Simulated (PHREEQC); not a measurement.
PHREEQC input (ion-association model, phreeqc.dat):

```
SOLUTION 1
  temp 25
  units mol/kgw
  pH 7 charge
  F 0.016
  S(6) 0.00089
  Cu(2) 0.00089
  Cl 0.23
  K 0.23
END
```

Output (species under 1e-10 mol/kgw left out):

```
Initial solution 1.

-----------------------------Solution composition------------------------------

	Elements           Molality       Moles

	Cl                2.300e-01   2.300e-01
	Cu(2)             8.900e-04   8.900e-04
	F                 1.600e-02   1.600e-02
	K                 2.300e-01   2.300e-01
	S(6)              8.900e-04   8.900e-04

----------------------------Description of solution----------------------------

                                       pH  =   2.505      Charge balance
                                       pe  =   4.000
    Specific Conductance (µS/cm,  25°C)  = 28067
                        Density (g/cm³)  =   1.00801
                               Volume (L)  =   1.00952
                        Activity of water  =   0.992
                 Ionic strength (mol/kgw)  =   2.366e-01
                       Mass of water (kg)  =   1.000e+00
                 Total alkalinity (eq/kg)  =  -1.600e-02
                       Temperature (°C)  =  25.00
                  Electrical balance (eq)  =  -9.047e-13
 Percent error, 100*(Cat-|An|)/(Cat+|An|)  =  -0.00
                               Iterations  =   7
                                  Total H  = 1.110284e+02
                                  Total O  = 5.550978e+01

----------------------------Distribution of species----------------------------

                                               Log       Log       Log    mole V
   Species          Molality    Activity  Molality  Activity     Gamma  cm³/mol

   H+              3.955e-03   3.129e-03    -2.403    -2.505    -0.102      0.00
   H2O             5.551e+01   9.918e-01     1.744    -0.004     0.000     18.07
Cl            2.300e-01
   Cl-             2.298e-01   1.616e-01    -0.639    -0.792    -0.153     18.49
   CuCl+           1.385e-04   9.778e-05    -3.858    -4.010    -0.151      1.20
   CuCl2           8.036e-06   8.486e-06    -5.095    -5.071     0.024     31.02
   CuCl3-          6.894e-09   4.866e-09    -8.162    -8.313    -0.151     (0)
Cu(2)         8.900e-04
   Cu+2            7.218e-04   2.248e-04    -3.142    -3.648    -0.507    -25.70
   CuCl+           1.385e-04   9.778e-05    -3.858    -4.010    -0.151      1.20
   CuF+            1.469e-05   1.087e-05    -4.833    -4.964    -0.131     (0)
   CuCl2           8.036e-06   8.486e-06    -5.095    -5.071     0.024     31.02
   CuSO4           6.874e-06   7.259e-06    -5.163    -5.139     0.024     13.09
   CuCl3-          6.894e-09   4.866e-09    -8.162    -8.313    -0.151     (0)
   CuOH+           1.010e-09   7.126e-10    -8.996    -9.147    -0.151     (0)
F             1.600e-02
   HF              1.181e-02   1.247e-02    -1.928    -1.904     0.024     12.50
   F-              3.833e-03   2.657e-03    -2.416    -2.576    -0.159     -0.89
   HF2-            1.718e-04   1.271e-04    -3.765    -3.896    -0.131     22.49
   CuF+            1.469e-05   1.087e-05    -4.833    -4.964    -0.131     (0)
K             2.300e-01
   K+              2.298e-01   1.606e-01    -0.639    -0.794    -0.156      9.37
   KSO4-           2.425e-04   1.784e-04    -3.615    -3.748    -0.133     34.53
S(6)          8.900e-04
   SO4-2           5.756e-04   1.581e-04    -3.240    -3.801    -0.561     16.23
   KSO4-           2.425e-04   1.784e-04    -3.615    -3.748    -0.133     34.53
   HSO4-           6.500e-05   4.811e-05    -4.187    -4.318    -0.131     40.69
   CuSO4           6.874e-06   7.259e-06    -5.163    -5.139     0.024     13.09

------------------------------Saturation indices-------------------------------

  Phase               SI** log IAP   log K(298 K,   1 atm)

  H2(g)           -13.06    -16.16   -3.10  H2
  H2O(g)           -1.51     -0.00    1.50  H2O
  O2(g)           -57.18    -60.07   -2.89  O2
  Sylvite          -2.49     -1.59    0.90  KCl

**For a gas, SI = log10(fugacity). Fugacity = pressure * phi / 1 atm.
  For ideal gases, phi = 1.
```

Precipitation was switched off in this run. Rows of some solids may be left out of the saturation table. The pe isn't typed and stays at its default of 4, so the indices of metals, sulfur and redox gases mean little.
